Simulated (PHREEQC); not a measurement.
Part of a PHREEQC output (ion-association model, wateq4f.dat) (species under 1e-09 mol/kgw left out):

```
Initial solution 1.

-----------------------------Solution composition------------------------------

	Elements           Molality       Moles

	Cl                1.880e-03   1.880e-03
	N(5)              7.800e-04   7.800e-04
	Pb                9.400e-04   9.400e-04
	Zn                3.900e-04   3.900e-04

----------------------------Description of solution----------------------------

                                       pH  =   5.429      Charge balance
                                       pe  =   4.000
                        Activity of water  =   1.000
                 Ionic strength (mol/kgw)  =   3.881e-03
                       Mass of water (kg)  =   1.000e+00
                 Total alkalinity (eq/kg)  =   1.252e-13
                       Temperature (°C)  =  20.00
                  Electrical balance (eq)  =   1.691e-12
 Percent error, 100*(Cat-|An|)/(Cat+|An|)  =   0.00
                               Iterations  =   6
                                  Total H  = 1.110124e+02
                                  Total O  = 5.550856e+01

----------------------------Distribution of species----------------------------

                                               Log       Log       Log    mole V
   Species          Molality    Activity  Molality  Activity     Gamma  cm³/mol

   H+              3.959e-06   3.724e-06    -5.402    -5.429    -0.027      0.00
   OH-             1.951e-09   1.823e-09    -8.710    -8.739    -0.029     (0)
   H2O             5.551e+01   9.999e-01     1.744    -0.000     0.000     18.05
Cl            1.880e-03
   Cl-             1.835e-03   1.715e-03    -2.736    -2.766    -0.029     (0)
   PbCl+           4.356e-05   4.074e-05    -4.361    -4.390    -0.029     (0)
   ZnCl+           1.184e-06   1.107e-06    -5.927    -5.956    -0.029     (0)
   PbCl2           1.217e-07   1.218e-07    -6.915    -6.914     0.000     (0)
   ZnOHCl          4.574e-09   4.578e-09    -8.340    -8.339     0.000     (0)
   ZnCl2           1.947e-09   1.949e-09    -8.711    -8.710     0.000     (0)
N(5)          7.800e-04
   NO3-            7.723e-04   7.212e-04    -3.112    -3.142    -0.030     (0)
   PbNO3+          7.720e-06   7.220e-06    -5.112    -5.141    -0.029     (0)
Pb            9.400e-04
   Pb+2            8.846e-04   6.768e-04    -3.053    -3.170    -0.116     (0)
   PbCl+           4.356e-05   4.074e-05    -4.361    -4.390    -0.029     (0)
   PbNO3+          7.720e-06   7.220e-06    -5.112    -5.141    -0.029     (0)
   PbOH+           3.789e-06   3.544e-06    -5.421    -5.451    -0.029     (0)
   PbCl2           1.217e-07   1.218e-07    -6.915    -6.914     0.000     (0)
   Pb2OH+3         9.808e-08   5.369e-08    -7.008    -7.270    -0.262     (0)
Zn            3.900e-04
   Zn+2            3.887e-04   3.002e-04    -3.410    -3.523    -0.112     (0)
   ZnCl+           1.184e-06   1.107e-06    -5.927    -5.956    -0.029     (0)
   ZnOH+           6.426e-08   6.010e-08    -7.192    -7.221    -0.029     (0)
   ZnOHCl          4.574e-09   4.578e-09    -8.340    -8.339     0.000     (0)
   ZnCl2           1.947e-09   1.949e-09    -8.711    -8.710     0.000     (0)

------------------------------Saturation indices-------------------------------

  Phase               SI** log IAP   log K(293 K,   1 atm)

  Cotunnite        -3.86     -8.70   -4.84  PbCl2
  H2(g)           -18.86    -21.99   -3.13  H2
  H2O(g)           -1.64     -0.00    1.64  H2O
  Litharge         -5.24      7.69   12.92  PbO
  Massicot         -5.43      7.69   13.12  PbO
  Minium          -33.05     41.92   74.97  Pb3O4
  O2(g)           -47.19    -50.05   -2.85  O2
  Pb(OH)2          -0.64      7.69    8.32  Pb(OH)2
  Pb2O(OH)2       -10.82     15.38   26.20  PbO:Pb(OH)2
  Pb2O3           -26.81     34.23   61.04  Pb2O3
  PbMetal         -15.43    -11.17    4.26  Pb
  PbO:0.3H2O       -5.29      7.69   12.98  PbO:0.33H2O
  Plattnerite     -23.64     26.55   50.18  PbO2
  Zincite(c)       -4.08      7.34   11.41  ZnO
  Zn(NO3)2:6H2O   -13.18     -9.81    3.37  Zn(NO3)2:6H2O
  Zn(OH)2-a        -5.11      7.34   12.45  Zn(OH)2
  Zn(OH)2-b        -4.41      7.34   11.75  Zn(OH)2
  Zn(OH)2-c        -4.86      7.34   12.20  Zn(OH)2
  Zn(OH)2-e        -4.16      7.34   11.50  Zn(OH)2
  Zn(OH)2-g        -4.37      7.34   11.71  Zn(OH)2
  Zn2(OH)3Cl       -8.72      6.48   15.20  Zn2(OH)3Cl
  Zn5(OH)8Cl2     -18.21     20.29   38.50  Zn5(OH)8Cl2
  ZnCl2           -16.30     -9.05    7.25  ZnCl2
  ZnMetal         -37.74    -11.52   26.22  Zn
  ZnO(a)           -3.97      7.34   11.31  ZnO

**For a gas, SI = log10(fugacity). Fugacity = pressure * phi / 1 atm.
  For ideal gases, phi = 1.
```

Q: What share of the Cl does its main species hold, and what mean charge does dissolved Cl carry?

A: Cl- holds 98 % of the Cl; over all its species the charge per Cl is -0.95.

This is a speciation only: nothing precipitates in the calculation. Complexes and solids missing from the database can't appear. Rows of some solids may be left out of the saturation table. The pe isn't typed and stays at its default of 4, so the indices of metals, sulfur and redox gases mean little.
